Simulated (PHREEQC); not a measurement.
Part of a PHREEQC output (ion-association model, phreeqc.dat) (species under 1e-09 mol/kgw left out):

```
Initial solution 1.

-----------------------------Solution composition------------------------------

	Elements           Molality       Moles

	C(4)              7.800e-02   7.800e-02
	K                 1.560e-01   1.560e-01
	Li                9.700e-04   9.700e-04
	Na                1.580e-03   1.580e-03
	Si                7.900e-04   7.900e-04

----------------------------Description of solution----------------------------

                                       pH  =  12.124      Charge balance
                                       pe  =   4.000
    Specific Conductance (µS/cm,   2°C)  = 8683
                        Density (g/cm³)  =   1.01016
                               Volume (L)  =   1.00078
                        Activity of water  =   0.996
                 Ionic strength (mol/kgw)  =   2.353e-01
                       Mass of water (kg)  =   1.000e+00
                 Total alkalinity (eq/kg)  =   1.586e-01
                       Total CO2 (mol/kg)  =   7.800e-02
                       Temperature (°C)  =   2.10
                  Electrical balance (eq)  =  -3.610e-12
 Percent error, 100*(Cat-|An|)/(Cat+|An|)  =  -0.00
                               Iterations  =  10
                                  Total H  = 1.110184e+02
                                  Total O  = 5.574605e+01

----------------------------Distribution of species----------------------------

                                               Log       Log       Log    mole V
   Species          Molality    Activity  Molality  Activity     Gamma  cm³/mol

   OH-             2.674e-03   1.876e-03    -2.573    -2.727    -0.154     -5.27
   H2O             5.551e+01   9.959e-01     1.744    -0.002     0.000     18.02
C(4)          7.800e-02
   CO3-2           7.689e-02   2.344e-02    -1.114    -1.630    -0.516     -7.69
   HCO3-           9.354e-04   6.951e-04    -3.029    -3.158    -0.129     22.93
   NaCO3-          1.754e-04   1.312e-04    -3.756    -3.882    -0.126     -3.52
   NaHCO3          4.476e-07   4.725e-07    -6.349    -6.326     0.024      1.80
   CO2             1.767e-09   1.865e-09    -8.753    -8.729     0.024     33.19
K             1.560e-01
   K+              1.560e-01   1.104e-01    -0.807    -0.957    -0.150      8.27
Li            9.700e-04
   Li+             9.700e-04   7.312e-04    -3.013    -3.136    -0.123     -0.25
Na            1.580e-03
   Na+             1.404e-03   1.050e-03    -2.853    -2.979    -0.126     -2.56
   NaCO3-          1.754e-04   1.312e-04    -3.756    -3.882    -0.126     -3.52
   NaHCO3          4.476e-07   4.725e-07    -6.349    -6.326     0.024      1.80
Si            7.900e-04
   H3SiO4-         7.545e-04   5.385e-04    -3.122    -3.269    -0.146     27.16
   H2SiO4-2        2.890e-05   8.810e-06    -4.539    -5.055    -0.516     (0)
   H4SiO4          6.592e-06   6.959e-06    -5.181    -5.157     0.024     54.90

------------------------------Saturation indices-------------------------------

  Phase               SI** log IAP   log K(275 K,   1 atm)

  Chalcedony       -1.31     -5.15   -3.84  SiO2
  CO2(g)           -7.59     -8.73   -1.14  CO2
  H2(g)           -32.27    -35.29   -3.02  H2
  H2O(g)           -2.15     -0.00    2.14  H2O
  O2(g)           -27.12    -29.81   -2.68  O2
  Quartz           -0.81     -5.15   -4.35  SiO2
  SiO2(a)          -2.24     -5.15   -2.92  SiO2

**For a gas, SI = log10(fugacity). Fugacity = pressure * phi / 1 atm.
  For ideal gases, phi = 1.
```

### Question
What share of the Na does its main species hold, and what mean charge does dissolved Na carry?

### Answer
Na+ holds 89 % of the Na; over all its species the charge per Na is 0.78.

Precipitation was switched off in this run. Constants without temperature data keep their 25 °C values here. Rows of some solids may be left out of the saturation table. The pe isn't typed and stays at its default of 4, so the indices of metals, sulfur and redox gases mean little. Solids whose constants lack an enthalpy keep their 25 °C log K in the table.
